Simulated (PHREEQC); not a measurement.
Ca(OH)2 is added in steps, without added water, to 1 kg of water holding 0.082 mol HF, 0.018 mol NH4F, 0.0012 mol H2SiF6 and 0.0044 mol HCl, at 8.9 °C. Oxygen alone is held at its pressure in air (log pO2 = -0.68). CO2 from the air is kept out. Only these solids could form: Fluorite, Portlandite, SiO2(a).

Base run: PHREEQC, ion-association model, wateq4f.dat. Each further column changes one thing. The table gives pH.

```json
[
 {"Ca(OH)2 added (mol)": "0", "base": "2.38", "NH4F from 0.018 to 0.18 mol/kgw": "3.41", "temperature from 8.9 to 75 °C": "2.65", "HCl from 0.0044 to 0.044 mol/kgw": "1.57", "no solid may form": "2.38"},
 {"Ca(OH)2 added (mol)": "0.008438", "base": "2.44", "NH4F from 0.018 to 0.18 mol/kgw": "3.50", "temperature from 8.9 to 75 °C": "2.74", "HCl from 0.0044 to 0.044 mol/kgw": "1.58", "no solid may form": "2.71"},
 {"Ca(OH)2 added (mol)": "0.01519", "base": "2.51", "NH4F from 0.018 to 0.18 mol/kgw": "3.59", "temperature from 8.9 to 75 °C": "2.83", "HCl from 0.0044 to 0.044 mol/kgw": "1.58", "no solid may form": "2.93"},
 {"Ca(OH)2 added (mol)": "0.02363", "base": "2.62", "NH4F from 0.018 to 0.18 mol/kgw": "3.73", "temperature from 8.9 to 75 °C": "2.98", "HCl from 0.0044 to 0.044 mol/kgw": "1.59", "no solid may form": "[?]"},
 {"Ca(OH)2 added (mol)": "0.03037", "base": "2.76", "NH4F from 0.018 to 0.18 mol/kgw": "[?]", "temperature from 8.9 to 75 °C": "3.16", "HCl from 0.0044 to 0.044 mol/kgw": "1.59", "no solid may form": "3.44"},
 {"Ca(OH)2 added (mol)": "0.03881", "base": "3.10", "NH4F from 0.018 to 0.18 mol/kgw": "4.29", "temperature from 8.9 to 75 °C": "3.56", "HCl from 0.0044 to 0.044 mol/kgw": "1.60", "no solid may form": "[?]"},
 {"Ca(OH)2 added (mol)": "0.04556", "base": "4.84", "NH4F from 0.018 to 0.18 mol/kgw": "6.49", "temperature from 8.9 to 75 °C": "4.45", "HCl from 0.0044 to 0.044 mol/kgw": "1.62", "no solid may form": "6.11"},
 {"Ca(OH)2 added (mol)": "0.054", "base": "10.29", "NH4F from 0.018 to 0.18 mol/kgw": "8.82", "temperature from 8.9 to 75 °C": "8.54", "HCl from 0.0044 to 0.044 mol/kgw": "1.75", "no solid may form": "10.35"}
]
```

Question: Some entries are withheld; supply them.

Answer: 
- 0.02363, no solid may form: 3.20
- 0.03037, NH4F from 0.018 to 0.18 mol/kgw: 3.90
- 0.03881, no solid may form: 3.91

wateq4f.dat counts part of the HF as a dimer, H2F2, which phreeqc.dat doesn't know; its constant is uncertain. Away from 25 °C the constants follow the database's enthalpies or fits; those with neither stay at their 25 °C values. SiF6-2 is the database's only silicon fluoride. In at least one series the solution becomes supersaturated in solids that the run did not let form, among them Fluorite.
